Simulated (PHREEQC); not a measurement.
PHREEQC input (ion-association model, wateq4f.dat):

```
SOLUTION 1
  temp 35
  units mol/kgw
  pH 7 charge
  Se(4) 0.0014
  Cl 0.45
  Fe(3) 0.15
  C(4) 1 CO2(g) -1
END
```

Output:

```
Initial solution 1.

-----------------------------Solution composition------------------------------

	Elements           Molality       Moles

	C(4)              2.342e-03   2.342e-03  Equilibrium with CO2(g)
	Cl                4.500e-01   4.500e-01
	Fe(3)             1.500e-01   1.500e-01
	Se(4)             1.400e-03   1.400e-03

----------------------------Description of solution----------------------------

                                       pH  =   1.797      Charge balance
                                       pe  =   4.000
                        Activity of water  =   0.992
                 Ionic strength (mol/kgw)  =   5.382e-01
                       Mass of water (kg)  =   1.000e+00
                 Total alkalinity (eq/kg)  =  -3.028e-01
                       Total CO2 (mol/kg)  =   2.342e-03
                       Temperature (°C)  =  35.00
                  Electrical balance (eq)  =   3.041e-14
 Percent error, 100*(Cat-|An|)/(Cat+|An|)  =   0.00
                               Iterations  =  13
                                  Total H  = 1.110569e+02
                                  Total O  = 5.553592e+01

----------------------------Distribution of species----------------------------

                                               Log       Log       Log    mole V
   Species          Molality    Activity  Molality  Activity     Gamma  cm³/mol

   H+              2.103e-02   1.596e-02    -1.677    -1.797    -0.120      0.00
   OH-             2.051e-12   1.276e-12   -11.688   -11.894    -0.206     (0)
   H2O             5.551e+01   9.916e-01     1.744    -0.004     0.000     18.12
C(4)          2.342e-03
   CO2             2.342e-03   2.651e-03    -2.630    -2.577     0.054     (0)
   HCO3-           1.179e-07   8.063e-08    -6.928    -7.094    -0.165     (0)
   CO3-2           1.292e-15   2.826e-16   -14.889   -15.549    -0.660     (0)
Cl            4.500e-01
   Cl-             3.283e-01   2.081e-01    -0.484    -0.682    -0.198     (0)
   FeCl+2          8.754e-02   1.791e-02    -1.058    -1.747    -0.689     (0)
   FeCl2+          1.675e-02   1.225e-02    -1.776    -1.912    -0.136     (0)
   FeCl3           2.251e-04   2.548e-04    -3.648    -3.594     0.054     (0)
Fe(3)         1.500e-01
   FeCl+2          8.754e-02   1.791e-02    -1.058    -1.747    -0.689     (0)
   Fe+3            2.511e-02   2.097e-03    -1.600    -2.678    -1.078     (0)
   FeCl2+          1.675e-02   1.225e-02    -1.776    -1.912    -0.136     (0)
   FeOH+2          7.269e-03   1.487e-03    -2.139    -2.828    -0.689     (0)
   Fe2(OH)2+4      5.960e-03   3.991e-05    -2.225    -4.399    -2.174     (0)
   Fe3(OH)4+5      3.763e-04   1.508e-07    -3.425    -6.822    -3.397     (0)
   FeCl3           2.251e-04   2.548e-04    -3.648    -3.594     0.054     (0)
   Fe(OH)2+        6.458e-05   4.416e-05    -4.190    -4.355    -0.165     (0)
   Fe(OH)3         4.761e-10   5.389e-10    -9.322    -9.269     0.054     (0)
   Fe(OH)4-        6.587e-17   4.505e-17   -16.181   -16.346    -0.165     (0)
H(0)          2.894e-15
   H2              1.447e-15   1.638e-15   -14.840   -14.786     0.054     (0)
O(0)          0.000e+00
   O2              0.000e+00   0.000e+00   -59.747   -59.693     0.054     (0)
Se(4)         1.400e-03
   H2SeO3          1.194e-03   1.352e-03    -2.923    -2.869     0.054     (0)
   HSeO3-          2.059e-04   1.506e-04    -3.686    -3.822    -0.136     (0)
   SeO3-2          1.043e-10   2.984e-11    -9.982   -10.525    -0.544     (0)

------------------------------Saturation indices-------------------------------

  Phase               SI** log IAP   log K(308 K,   1 atm)

  CO2(g)           -1.00     -2.58   -1.58  CO2
  Fe(OH)2.7Cl.3     5.00      1.96   -3.04  Fe(OH)2.7Cl0.3
  Fe(OH)3(a)       -2.19      2.70    4.89  Fe(OH)3
  Fe2(SeO3)3       -1.50    -36.93  -35.43  Fe2(SeO3)3
  Goethite          4.05      2.71   -1.34  FeOOH
  H2(g)           -11.59    -14.79   -3.19  H2
  H2O(g)           -1.26     -0.00    1.26  H2O
  Hematite         10.16      5.41   -4.74  Fe2O3
  Maghemite        -0.97      5.41    6.39  Fe2O3
  O2(g)           -56.74    -59.69   -2.96  O2
  SeO2             -5.74    -14.12   -8.38  SeO2

**For a gas, SI = log10(fugacity). Fugacity = pressure * phi / 1 atm.
  For ideal gases, phi = 1.
```

No solid was allowed to form. The solution is supersaturated, for example in Hematite (slow to form), Goethite (slow to form), so a real one may precipitate; this is no full list. Rows of some solids may be left out of the saturation table. The pe isn't typed and stays at its default of 4, so the indices of metals, sulfur and redox gases mean little. Solids whose constants lack an enthalpy keep their 25 °C log K in the table.
